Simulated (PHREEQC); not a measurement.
TMAH is added in steps, without added water, to 1 kg of water holding 0.14 mol/kgw HF, 0.0093 mol/kgw CsF and 3.1e-07 mol/kgw H4SiO4, at 20 °C. Oxygen alone is held at its pressure in air (log pO2 = -0.68). CO2 from the air is kept out. Only these solids could form: SiO2(a).

Base run: PHREEQC, ion-association model, wateq4f.dat. Each further column changes one thing. The table gives pH.

```json
[
 {"TMAH added (mol)": "0", "base": "2.23", "CsF from 0.0093 to 0.0465 mol/kgw": "___", "HF left out": "___", "CsF replaced by LiF at the same molality": "2.23", "no solid may form": "2.23"},
 {"TMAH added (mol)": "0.02", "base": "2.59", "CsF from 0.0093 to 0.0465 mol/kgw": "___", "HF left out": "12.40", "CsF replaced by LiF at the same molality": "2.59", "no solid may form": "2.59"},
 {"TMAH added (mol)": "0.04", "base": "2.85", "CsF from 0.0093 to 0.0465 mol/kgw": "3.09", "HF left out": "12.68", "CsF replaced by LiF at the same molality": "2.85", "no solid may form": "2.85"},
 {"TMAH added (mol)": "0.06", "base": "3.09", "CsF from 0.0093 to 0.0465 mol/kgw": "3.28", "HF left out": "12.85", "CsF replaced by LiF at the same molality": "3.09", "no solid may form": "3.09"},
 {"TMAH added (mol)": "0.08", "base": "3.32", "CsF from 0.0093 to 0.0465 mol/kgw": "___", "HF left out": "12.96", "CsF replaced by LiF at the same molality": "3.32", "no solid may form": "3.32"},
 {"TMAH added (mol)": "0.1", "base": "3.59", "CsF from 0.0093 to 0.0465 mol/kgw": "3.74", "HF left out": "___", "CsF replaced by LiF at the same molality": "3.59", "no solid may form": "3.59"},
 {"TMAH added (mol)": "0.12", "base": "3.98", "CsF from 0.0093 to 0.0465 mol/kgw": "4.11", "HF left out": "13.12", "CsF replaced by LiF at the same molality": "3.98", "no solid may form": "3.98"},
 {"TMAH added (mol)": "0.14", "base": "8.20", "CsF from 0.0093 to 0.0465 mol/kgw": "8.25", "HF left out": "13.18", "CsF replaced by LiF at the same molality": "8.20", "no solid may form": "8.20"},
 {"TMAH added (mol)": "0.16", "base": "12.33", "CsF from 0.0093 to 0.0465 mol/kgw": "___", "HF left out": "13.23", "CsF replaced by LiF at the same molality": "12.33", "no solid may form": "12.33"}
]
```

### Question
Complete the blanks.

### Answer

- 0, CsF from 0.0093 to 0.0465 mol/kgw: 2.70
- 0, HF left out: 7.62
- 0.02, CsF from 0.0093 to 0.0465 mol/kgw: 2.90
- 0.08, CsF from 0.0093 to 0.0465 mol/kgw: 3.49
- 0.1, HF left out: 13.05
- 0.16, CsF from 0.0093 to 0.0465 mol/kgw: 12.32

(CH3)4N+ isn't in the database: it is added as a free cation with an ion size of 4 Å. wateq4f.dat counts part of the HF as a dimer, H2F2, which phreeqc.dat doesn't know; its constant is uncertain. SiF6-2 is the database's only silicon fluoride.
